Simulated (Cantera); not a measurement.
# Gas-phase reforming

A perfectly stirred reactor is fed with CH4 : CO2 : H2 = 1 : 0.57 : 0.36 (molar parts), at 750 Torr; it is held at 2200 K, and followed from long to short residence time.

Cantera simulation using GRI-Mech 3.0 (53 species, 325 reactions); the numbers are that mechanism's predictions, not measurements. GRI-Mech 3.0 stops at C3 and has no aromatics, soot or wall deposition, so with more carbon than oxygen in the feed, carbon stays in small species such as C2H2 where larger ones or solid carbon would form.

```json
[
 {"τ (s)": "1.1", "x CH4": "0.00137", "x CO2": "8.42e-5", "x H2": "0.607", "x CH2": "1.96e-6", "x H2O2": "<1e-12", "x O": "2.15e-9", "x CH2CO": "9.61e-7"},
 {"τ (s)": "0.51", "x CH4": "0.00189", "x CO2": "0.000179", "x H2": "0.606", "x CH2": "2.70e-6", "x H2O2": "<1e-12", "x O": "4.52e-9", "x CH2CO": "1.58e-6"},
 {"τ (s)": "0.23", "x CH4": "0.00272", "x CO2": "0.000385", "x H2": "0.604", "x CH2": "3.84e-6", "x H2O2": "<1e-12", "x O": "9.54e-9", "x CH2CO": "2.78e-6"},
 {"τ (s)": "0.11", "x CH4": "0.00386", "x CO2": "0.000768", "x H2": "0.600", "x CH2": "5.36e-6", "x H2O2": "<1e-12", "x O": "1.85e-8", "x CH2CO": "4.85e-6"},
 {"τ (s)": "0.048", "x CH4": "0.00573", "x CO2": "0.00161", "x H2": "0.593", "x CH2": "7.79e-6", "x H2O2": "<1e-12", "x O": "3.65e-8", "x CH2CO": "9.22e-6"},
 {"τ (s)": "0.022", "x CH4": "0.00831", "x CO2": "0.00308", "x H2": "0.581", "x CH2": "1.10e-5", "x H2O2": "3.32e-12", "x O": "6.38e-8", "x CH2CO": "1.68e-5"},
 {"τ (s)": "0.0099", "x CH4": "0.0122", "x CO2": "0.00567", "x H2": "0.563", "x CH2": "1.54e-5", "x H2O2": "9.68e-12", "x O": "1.01e-7", "x CH2CO": "3.04e-5"},
 {"τ (s)": "0.0045", "x CH4": "0.0177", "x CO2": "0.00997", "x H2": "0.539", "x CH2": "2.11e-5", "x H2O2": "2.31e-11", "x O": "1.43e-7", "x CH2CO": "5.18e-5"},
 {"τ (s)": "0.0021", "x CH4": "0.0257", "x CO2": "0.0171", "x H2": "0.511", "x CH2": "2.81e-5", "x H2O2": "4.37e-11", "x O": "1.77e-7", "x CH2CO": "7.98e-5"},
 {"τ (s)": "0.00094", "x CH4": "0.0388", "x CO2": "0.0306", "x H2": "0.481", "x CH2": "3.64e-5", "x H2O2": "6.68e-11", "x O": "1.97e-7", "x CH2CO": "0.000110"},
 {"τ (s)": "0.00043", "x CH4": "0.0596", "x CO2": "0.0546", "x H2": "0.459", "x CH2": "4.45e-5", "x H2O2": "7.54e-11", "x O": "1.91e-7", "x CH2CO": "0.000125"}
]
```
x: mole fraction; the columns are a selection and need not sum to one.
